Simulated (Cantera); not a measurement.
An adiabatic, constant-volume homogeneous reactor starts with C₂H₄ : O₂ : N₂ = 0.53 : 9.68 : 36.4 (molar parts), at 1800 K and 1.01 bar.

Computed with Cantera and GRI-Mech 3.0 (53 species, 325 reactions). GRI-Mech 3.0 was tuned for natural gas; its chemistry of ethylene as a main component is partial and can be far from experiment.

### Question
Predict: time of steepest temperature rise; temperature at 0.600 s; equilibrium temperature; x(O₂) at 0.600 s; x(H₂O) at 0.600 s.

### Answer
```
Quantity                                                           Value
---------------------------------  -------------------------------------
time of steepest temperature rise                                24.2 µs
temperature at 0.600 s                                            2252 K
equilibrium temperature                                           2252 K
x(O₂) at 0.600 s                     0.166 (gas-phase equilibrium 0.166)
x(H₂O) at 0.600 s                  0.0213 (gas-phase equilibrium 0.0213)
```
